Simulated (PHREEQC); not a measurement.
PHREEQC input (ion-association model, phreeqc.dat):

```
SOLUTION 1
  temp 45
  units mol/kgw
  pH 7 charge
  B 0.001
  Cl 0.000132
  Ba 0.056066
  N(5) 0.112
END
```

Output (species under 1e-08 mol/kgw left out):

```
Initial solution 1.

-----------------------------Solution composition------------------------------

	Elements           Molality       Moles

	B                 1.000e-03   1.000e-03
	Ba                5.607e-02   5.607e-02
	Cl                1.320e-04   1.320e-04
	N(5)              1.120e-01   1.120e-01

----------------------------Description of solution----------------------------

                                       pH  =   6.012      Charge balance
                                       pe  =   4.000
    Specific Conductance (µS/cm,  45°C)  = 16235
                        Density (g/cm³)  =   1.00186
                               Volume (L)  =   1.01283
                        Activity of water  =   0.997
                 Ionic strength (mol/kgw)  =   1.682e-01
                       Mass of water (kg)  =   1.000e+00
                 Total alkalinity (eq/kg)  =  -1.624e-17
                       Temperature (°C)  =  45.00
                  Electrical balance (eq)  =   6.554e-17
 Percent error, 100*(Cat-|An|)/(Cat+|An|)  =   0.00
                               Iterations  =   5
                                  Total H  = 1.110154e+02
                                  Total O  = 5.584522e+01

----------------------------Distribution of species----------------------------

                                               Log       Log       Log    mole V
   Species          Molality    Activity  Molality  Activity     Gamma  cm³/mol

   H+              1.218e-06   9.728e-07    -5.914    -6.012    -0.098      0.00
   OH-             5.801e-08   4.135e-08    -7.236    -7.384    -0.147     -3.16
   H2O             5.551e+01   9.971e-01     1.744    -0.001     0.000     18.19
B             1.000e-03
   H3BO3           9.988e-04   1.038e-03    -3.001    -2.984     0.017     40.43
   H2BO3-          1.159e-06   8.647e-07    -5.936    -6.063    -0.127     (0)
Ba            5.607e-02
   Ba+2            5.607e-02   1.630e-02    -1.251    -1.788    -0.536    -10.86
Cl            1.320e-04
   Cl-             1.320e-04   9.509e-05    -3.879    -4.022    -0.142     18.69
N(5)          1.120e-01
   NO3-            1.120e-01   7.854e-02    -0.951    -1.105    -0.154     31.32

------------------------------Saturation indices-------------------------------

  Phase               SI** log IAP   log K(318 K,   1 atm)

  H2(g)           -20.12    -23.26   -3.13  H2
  H2O(g)           -1.03     -0.00    1.03  H2O
  O2(g)           -36.81    -39.82   -3.01  O2

**For a gas, SI = log10(fugacity). Fugacity = pressure * phi / 1 atm.
  For ideal gases, phi = 1.
```

No solid was allowed to form. Away from 25 °C the constants follow the database's enthalpies or fits; those with neither stay at their 25 °C values. Rows of some solids may be left out of the saturation table. The pe isn't typed and stays at its default of 4, so the indices of metals, sulfur and redox gases mean little. Solids whose constants lack an enthalpy keep their 25 °C log K in the table.
